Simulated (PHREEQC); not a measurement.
Solution A (0.078 mol CaCl2 per kg of water) is mixed with solution B (0.2 mol/kgw HF, 0.00018 mol/kgw H2SiF6, 0.00032 mol/kgw H3AsO4 and 0.00067 mol/kgw H2SO4) at 20 °C; shares are by mass of water, 1 kg in all. O2 is buffered at 0.21 atm. The system is closed to CO2. Only these solids could form: Gypsum, Fluorite, Portlandite, Quartz, Ca3(AsO4)2:4w.

Computed with PHREEQC (ion-association model, wateq4f.dat).

Predict pH, Fluorite (mol) at share of solution B = 0.2, 0.3, 0.9.


```csv
share of solution B,pH,Fluorite (mol)
0.2,1.50,0.0193
0.3,1.33,0.0285
0.9,1.70,0.00780
```

wateq4f.dat counts part of the HF as a dimer, H2F2, which phreeqc.dat doesn't know; its constant is uncertain. SiF6-2 is the database's only silicon fluoride. The database has no arsenate complexes of Ca.
